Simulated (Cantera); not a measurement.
## Oxide etching and cleaning by halides: Fe₂O₃ + HCl

A closed system holds: 1 mol Fe₂O₃, a varied amount of HCl, at 1000 Pa.

Equilibrium computed with Cantera from the NASA thermochemical tables; the gas is ideal and each condensed phase is pure. Candidate condensed phases: Fe, FeCl₂, FeCl₃, FeO, Fe(OH)₂, Fe(OH)₃, Fe₂O₃, Fe₃O₄, H₂O; 22 gas species. Condensed phases not in the tables: FeOCl. The numbers say what is thermodynamically allowed, not how fast it happens.

Stable condensed phases:

```
T in K \ n(HCl) in mol
         12 17 23 28 34 39 44 50 55 60
   1900   A  A  A  A  A  A  A  A  A  A
   1800   A  A  A  A  A  A  A  A  A  A
   1700   A  A  A  A  A  A  A  A  A  A
   1600   A  A  A  A  A  A  A  A  A  A
   1500   B  A  A  A  A  A  A  A  A  A
   1400   B  B  A  A  A  A  A  A  A  A
   1300   C  C  C  A  A  A  A  A  A  A
   1200   C  C  C  C  C  C  C  A  A  A
   1100   C  C  C  C  C  C  C  C  C  C
   1000   C  C  C  C  C  C  C  C  C  C
    900   C  C  C  C  C  C  C  C  C  C
    800   C  C  C  C  C  C  C  C  C  C
    700   C  C  C  C  C  C  C  C  C  C
    600   D  D  D  D  D  D  D  D  D  D
```

A: gas only; B: Fe₃O₄; C: Fe₂O₃; D: FeCl₂ + Fe₂O₃.
